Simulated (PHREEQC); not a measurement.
0.098 g of hydrous ferric oxide (600 m²/g; 0.2 weak and 0.005 strong sites per Fe, Dzombak-Morel constants, diffuse double layer) in 1 kg of water with 0.1 mol/kgw of an inert sodium salt and 0.00029 mmol/kgw CdCl2 and 0.00093 mmol/kgw H3BO3, at 25 °C; the pH is set by adding NaOH or the inert anion's acid. Oxygen is held at 0.21 atm. No CO2 enters from the air. Nothing may precipitate in this run.

Base run: PHREEQC, ion-association model, wateq4f.dat. Each further column changes one thing. The table gives Cd sorbed (%).

```
pH    base  no electrostatic term (-no_edl)  background salt from 0.1 to 0.01 mol/kgw  oxide from 0.098 to 0.49 g/kgw  3.4e-05 mol/kgw NaH2PO4 added
---  -----  -------------------------------  ----------------------------------------  ------------------------------  -----------------------------
4      0.0                              0.0                                       0.0                             0.0                            0.0
4.5    0.0                              0.0                                       0.0                             0.1                            0.0
5.5    1.4                              [?]                                       1.4                             6.5                            1.8
6      9.4                              [?]                                       9.9                            34.1                            [?]
6.5   43.1                             72.3                                      47.0                            79.4                           55.6
7.5   97.8                             99.1                                      98.5                            99.6                            [?]
8     99.7                             99.8                                      99.8                            99.9                           99.9
8.5  100.0                             99.9                                     100.0                           100.0                          100.0
9.5  100.0                            100.0                                     100.0                           100.0                          100.0
10   100.0                            100.0                                     100.0                           100.0                          100.0
```

Problem. Fill in the missing entries.

Solution. 
- 5.5, no electrostatic term (-no_edl): 3.0
- 6, no electrostatic term (-no_edl): 22.9
- 6, 3.4e-05 mol/kgw NaH2PO4 added: 13.2
- 7.5, 3.4e-05 mol/kgw NaH2PO4 added: 98.9

 H3PO4, which wateq4f.dat lacks, is added to it with the constant of phreeqc.dat. The database has no phosphate complexes of Cd.
